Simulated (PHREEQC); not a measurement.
PHREEQC input (ion-association model, wateq4f.dat):

```
SOLUTION 1
  temp 16
  units mol/kgw
  pH 7 charge
  N(5) 0.298275
  Ag 0.29
  Na 7.5e-05
  Cu(2) 0.0041
END
```

Output (species under 1e-10 mol/kgw left out):

```
Initial solution 1.

-----------------------------Solution composition------------------------------

	Elements           Molality       Moles

	Ag                2.900e-01   2.900e-01
	Cu(2)             4.100e-03   4.100e-03
	N(5)              2.983e-01   2.983e-01
	Na                7.500e-05   7.500e-05

----------------------------Description of solution----------------------------

                                       pH  =   5.194      Charge balance
                                       pe  =   4.000
                        Activity of water  =   0.990
                 Ionic strength (mol/kgw)  =   2.843e-01
                       Mass of water (kg)  =   1.000e+00
                 Total alkalinity (eq/kg)  =   5.375e-16
                       Temperature (°C)  =  16.00
                  Electrical balance (eq)  =   1.000e-15
 Percent error, 100*(Cat-|An|)/(Cat+|An|)  =   0.00
                               Iterations  =  10
                                  Total H  = 1.110124e+02
                                  Total O  = 5.640105e+01

----------------------------Distribution of species----------------------------

                                               Log       Log       Log    mole V
   Species          Molality    Activity  Molality  Activity     Gamma  cm³/mol

   H+              8.132e-06   6.396e-06    -5.090    -5.194    -0.104      0.00
   OH-             1.113e-09   7.588e-10    -8.953    -9.120    -0.166     (0)
   H2O             5.551e+01   9.902e-01     1.744    -0.004     0.000     18.04
Ag            2.900e-01
   Ag+             2.720e-01   2.007e-01    -0.565    -0.697    -0.132     (0)
   AgNO3           1.802e-02   1.924e-02    -1.744    -1.716     0.028     (0)
   AgOH            2.911e-08   3.108e-08    -7.536    -7.508     0.028     (0)
Cu(2)         4.100e-03
   Cu+2            4.092e-03   1.225e-03    -2.388    -2.912    -0.524     (0)
   CuOH+           2.728e-06   1.897e-06    -5.564    -5.722    -0.158     (0)
   Cu2(OH)2+2      2.112e-06   6.267e-07    -5.675    -6.203    -0.528     (0)
   Cu(OH)2         5.747e-07   6.136e-07    -6.241    -6.212     0.028     (0)
N(5)          2.983e-01
   NO3-            2.803e-01   1.869e-01    -0.552    -0.728    -0.176     (0)
   AgNO3           1.802e-02   1.924e-02    -1.744    -1.716     0.028     (0)
Na            7.500e-05
   Na+             7.500e-05   5.477e-05    -4.125    -4.261    -0.137     (0)

------------------------------Saturation indices-------------------------------

  Phase               SI** log IAP   log K(289 K,   1 atm)

  Ag2O             -3.83      8.99   12.82  Ag2O
  AgMetal           9.39     -4.70  -14.09  Ag
  Cu(OH)2          -1.52      7.47    8.99  Cu(OH)2
  Cu2(OH)3NO3      -0.62      9.02    9.64  Cu2(OH)3NO3
  H2(g)           -18.39    -21.50   -3.11  H2
  H2O(g)           -1.75     -0.00    1.75  H2O
  O2(g)           -49.57    -52.39   -2.82  O2
  Tenorite         -0.50      7.47    7.97  CuO

**For a gas, SI = log10(fugacity). Fugacity = pressure * phi / 1 atm.
  For ideal gases, phi = 1.
```

No solid was allowed to form. Rows of some solids may be left out of the saturation table. The pe isn't typed and stays at its default of 4, so the indices of metals, sulfur and redox gases mean little. Solids whose constants lack an enthalpy keep their 25 °C log K in the table.
